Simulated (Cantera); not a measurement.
Input (Python, Cantera):

```python
import numpy as np
import cantera as ct

gas = ct.Solution("gri30.yaml")


def delay(T, t_max=10):
    gas.TPX = T, 500000, {'C2H4': 1, 'O2': 2, 'N2': 7.52}
    reactor = ct.IdealGasReactor(gas, clone=False)
    net = ct.ReactorNet([reactor])
    net.rtol, net.atol = 1e-8, 1e-16
    while net.time < t_max:
        t_old, T_old = net.time, reactor.T
        net.step()
        if reactor.T > T + 400:  # ignition: a rise of 400 K
            return t_old + (T + 400 - T_old) / (reactor.T - T_old) * (net.time - t_old)
    return np.nan


taus = []
for T in [1300, 1400, 1500, 1600, 1700, 1800, 1900]:
    taus.append(delay(T))
    print(f"T0 = {T:6g} K   tau = {taus[-1]:.4e} s")
```

Result:

```
T0 =   1300 K   tau = 7.7749e-05 s
T0 =   1400 K   tau = 1.6407e-05 s
T0 =   1500 K   tau = 7.3287e-06 s
T0 =   1600 K   tau = 4.3729e-06 s
T0 =   1700 K   tau = 2.9785e-06 s
T0 =   1800 K   tau = 2.1851e-06 s
T0 =   1900 K   tau = 1.6786e-06 s
```

Detailed kinetics in Cantera: GRI-Mech 3.0 (53 species, 325 reactions). GRI-Mech 3.0 was tuned for natural gas; its chemistry of ethylene as a main component is partial and can be far from experiment.
